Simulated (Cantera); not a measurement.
Metals in furnace atmospheres: Cu + O2 + N2

Feed: 1 mol Cu, a varied amount of O2, 76 mol N2, held at 1.33 mbar.

Method: chemical equilibrium by Gibbs-energy minimisation in Cantera with the NASA 1993 tables (ideal gas, pure condensed phases). Candidate condensed phases: Cu, CuO, Cu2O; 12 gas species. Mutual solubility and eutectic melting of coexisting phases are not modelled. Kinetics and transport are ignored.

Problem. Map the stable condensed phases over T = 825, 925, 1025, 1125, 1225, 1325, 1425, 1525, 1625, 1725, 1825, 1925 K and n(O2) in mol = 0.16, 0.22, 0.31, 0.43, 0.6, 0.84, 1.2.

Solution. 
```
T in K \ n(O2) in mol
         0.16 0.22 0.31 0.43  0.6 0.84  1.2
   1925     A    A    A    A    A    A    A
   1825     A    A    A    A    A    A    A
   1725     A    A    A    A    A    A    A
   1625     A    A    A    A    A    A    A
   1525     B    B    B    B    B    B    B
   1425     B    B    B    B    B    B    C
   1325     C    C    C    D    D    D    D
   1225     C    C    D    D    D    D    D
   1125     C    C    D    D    D    D    D
   1025     C    C    D    D    D    D    D
    925     C    C    D    D    D    E    F
    825     C    C    E    E    F    F    F
```
A: gas only; B: Cu; C: Cu + Cu2O; D: Cu2O; E: CuO + Cu2O; F: CuO.
